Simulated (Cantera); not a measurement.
A perfectly stirred reactor is fed with C2H6 : O2 : N2 = 1 : 6.86 : 38.4 (molar parts), equivalence ratio 0.51, at 3750 Torr; it is adiabatic with a 475 K inlet, and is followed from long to short residence time, starting on the burning branch (τ in s: 0.037, 0.017, 0.0078, 0.0036, 0.0016, 0.00075, 0.00035, 0.00016, 7.3e-05, 3.4e-05, 1.5e-05, 7.1e-06, 3.3e-06).

Detailed kinetics in Cantera: GRI-Mech 3.0 (53 species, 325 reactions).

**Question.** What does this change do: inlet temperature 475 to 725 K?

**Answer.** 
```csv
quantity,before,after
"blow-out, bracketed by the residence times tried","burning at 17.0 ms, out at 7.80 ms","burning at 0.750 ms, out at 0.350 ms"
x(C2H6) at τ = 37.0 ms,1.70e-5,2.85e-6
x(O2) at τ = 37.0 ms,0.0727,0.0720
x(O) at τ = 37.0 ms,8.86e-6,2.99e-5
x(NO) at τ = 37.0 ms,3.75e-7,4.21e-6
x(HCN) at τ = 37.0 ms,9.92e-10,2.11e-9
x(C2H6) at τ = 0.350 ms,0.0216,0.0216
x(O2) at τ = 0.350 ms,0.148,0.148
x(O) at τ = 0.350 ms,<1e-12,<1e-12
x(NO) at τ = 0.350 ms,<1e-12,<1e-12
x(HCN) at τ = 0.350 ms,<1e-12,<1e-12
```

**Question.** What does this change do: inlet temperature 475 to 698 K?

**Answer.** 
```json
[
 {"quantity": "blow-out, bracketed by the residence times tried", "before": "burning at 17.0 ms, out at 7.80 ms", "after": "burning at 0.750 ms, out at 0.350 ms"},
 {"quantity": "x(C2H6) at τ = 37.0 ms", "before": "1.70e-5", "after": "3.22e-6"},
 {"quantity": "x(O2) at τ = 37.0 ms", "before": "0.0727", "after": "0.0720"},
 {"quantity": "x(O) at τ = 37.0 ms", "before": "8.86e-6", "after": "2.74e-5"},
 {"quantity": "x(NO) at τ = 37.0 ms", "before": "3.75e-7", "after": "3.62e-6"},
 {"quantity": "x(HCN) at τ = 37.0 ms", "before": "9.92e-10", "after": "2.04e-9"},
 {"quantity": "x(C2H6) at τ = 0.350 ms", "before": "0.0216", "after": "0.0216"},
 {"quantity": "x(O2) at τ = 0.350 ms", "before": "0.148", "after": "0.148"},
 {"quantity": "x(O) at τ = 0.350 ms", "before": "<1e-12", "after": "<1e-12"},
 {"quantity": "x(NO) at τ = 0.350 ms", "before": "<1e-12", "after": "<1e-12"},
 {"quantity": "x(HCN) at τ = 0.350 ms", "before": "<1e-12", "after": "<1e-12"}
]
```
